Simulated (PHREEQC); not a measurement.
Part of a PHREEQC output (ion-association model, phreeqc.dat) (species under 1e-09 mol/kgw left out):

```
Initial solution 1.

-----------------------------Solution composition------------------------------

	Elements           Molality       Moles

	B                 5.200e-03   5.200e-03
	Cl                1.820e-01   1.820e-01
	Cu(2)             9.100e-02   9.100e-02
	S(6)              5.300e-02   5.300e-02

----------------------------Description of solution----------------------------

                                       pH  =   1.298      Charge balance
                                       pe  =   4.000
    Specific Conductance (µS/cm,  76°C)  = 71962
                        Density (g/cm³)  =   0.98828
                               Volume (L)  =   1.02982
                        Activity of water  =   0.994
                 Ionic strength (mol/kgw)  =   2.454e-01
                       Mass of water (kg)  =   1.000e+00
                 Total alkalinity (eq/kg)  =  -1.060e-01
                       Temperature (°C)  =  76.00
                  Electrical balance (eq)  =   1.689e-10
 Percent error, 100*(Cat-|An|)/(Cat+|An|)  =   0.00
                               Iterations  =  12
                                  Total H  = 1.111340e+02
                                  Total O  = 5.573382e+01

----------------------------Distribution of species----------------------------

                                               Log       Log       Log    mole V
   Species          Molality    Activity  Molality  Activity     Gamma  cm³/mol

   H+              6.509e-02   5.031e-02    -1.186    -1.298    -0.112      0.00
   H2O             5.551e+01   9.941e-01     1.744    -0.003     0.000     18.49
B             5.200e-03
   H3BO3           5.200e-03   5.502e-03    -2.284    -2.259     0.025     41.62
Cl            1.820e-01
   Cl-             1.391e-01   9.399e-02    -0.857    -1.027    -0.170     18.21
   CuCl+           3.885e-02   2.639e-02    -1.411    -1.579    -0.168     -6.00
   CuCl2           2.016e-03   2.133e-03    -2.696    -2.671     0.025     65.16
   CuCl3-          2.266e-06   1.539e-06    -5.645    -5.813    -0.168     (0)
   CuCl4-2         8.108e-09   1.987e-09    -8.091    -8.702    -0.611     (0)
Cu(2)         9.100e-02
   Cu+2            4.487e-02   1.236e-02    -1.348    -1.908    -0.560    -26.68
   CuCl+           3.885e-02   2.639e-02    -1.411    -1.579    -0.168     -6.00
   CuSO4           5.269e-03   5.575e-03    -2.278    -2.254     0.025     16.76
   CuCl2           2.016e-03   2.133e-03    -2.696    -2.671     0.025     65.16
   CuCl3-          2.266e-06   1.539e-06    -5.645    -5.813    -0.168     (0)
   CuCl4-2         8.108e-09   1.987e-09    -8.091    -8.702    -0.611     (0)
   CuOH+           3.597e-09   2.443e-09    -8.444    -8.612    -0.168     (0)
S(6)          5.300e-02
   HSO4-           4.091e-02   2.924e-02    -1.388    -1.534    -0.146     42.00
   SO4-2           6.823e-03   1.635e-03    -2.166    -2.787    -0.621     18.13
   CuSO4           5.269e-03   5.575e-03    -2.278    -2.254     0.025     16.76

------------------------------Saturation indices-------------------------------

  Phase               SI** log IAP   log K(349 K,   1 atm)

  H2(g)           -10.80    -13.94   -3.13  H2
  H2O(g)           -0.41     -0.00    0.40  H2O
  O2(g)           -47.36    -50.46   -3.10  O2

**For a gas, SI = log10(fugacity). Fugacity = pressure * phi / 1 atm.
  For ideal gases, phi = 1.
```

Question: What share of the S does its main species hold, and what mean charge does dissolved S carry?

Answer: HSO4- holds 77 % of the S; over all its species the charge per S is -1.03.

No solid was allowed to form. Constants without temperature data keep their 25 °C values here. Rows of some solids may be left out of the saturation table. The pe isn't typed and stays at its default of 4, so the indices of metals, sulfur and redox gases mean little. The printed conductance leaves out ions that have no diffusion coefficient in the database. Solids whose constants lack an enthalpy keep their 25 °C log K in the table.
